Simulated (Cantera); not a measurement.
Mixture: 6.43 % C2H4, 19.7 % O2, 73.9 % N2, at 31.0 bar, adiabatic and at constant pressure. Ignition delay is the time to a rise of 400 K.

Model: GRI-Mech 3.0 (53 species, 325 reactions), integrated in Cantera. GRI-Mech 3.0 was tuned for natural gas; its chemistry of ethylene as a main component is partial and can be far from experiment. The pressure lies above the range GRI-Mech 3.0 was tuned for (to about 10 atm).

Q: At T0 = 1175 K, what is the delay, and which 5 reactions control it most (d ln τ / d ln k, from doubling and halving each rate constant)?

A: The delay is 1.59 ms.
```tsv
reaction	d ln τ / d ln k	faster rate
C2H3 + O2 <=> CH2CHO + O	-1.63	shortens it
C2H3 + O2 <=> CH2O + HCO	1.48	lengthens it
H + O2 <=> O + OH	-0.80	shortens it
CH2CO + H (+M) <=> CH2CHO (+M)	0.73	lengthens it
CH2CHO + O2 => 2 HCO + OH	-0.50	shortens it
```
